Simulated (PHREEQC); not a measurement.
Solution (90 °C): 22 mmol/kgw HF, 0.033 mmol/kgw (CH3)4NF and 28 mmol/kgw H3PO4. Closed to the air; pH follows from the charge balance.

The numbers come from PHREEQC with the ion-association model, wateq4f.dat.

Each row changes one thing in this solution. No solid was allowed to form.

```
case                                        pH  ionic strength (mol/kgw)  H3PO4 (mol/kgw)  H2PO4- (mol/kgw)  F- (mol/kgw)  H2F2 (mol/kgw)
----------------------------------------  ----  ------------------------  ---------------  ----------------  ------------  --------------
as made                                   2.07                   0.00951           0.0190           0.00896      0.000509         8.78e-5
0.0019 mol/kgw NH3 added                  2.12                    0.0104           0.0183           0.00973      0.000575         8.71e-5
0.0021 mol/kgw KOH added                  2.12                    0.0104           0.0182           0.00982      0.000582         8.71e-5
HF replaced by NH4F at the same molality  2.83                    0.0237          0.00723            0.0208       0.00275         6.82e-5
H3PO4 from 0.028 to 0.0028 mol/kgw        2.54                   0.00310          0.00120           0.00160       0.00138         7.96e-5
```

Species that the database lacks are ignored. (CH3)4N+ isn't in the database: it is added as a free cation with an ion size of 4 Å. H3PO4, which wateq4f.dat lacks, is added to it with the constant of phreeqc.dat. At this temperature some constants are extrapolated from 25 °C, and those without enthalpy data are left unchanged.
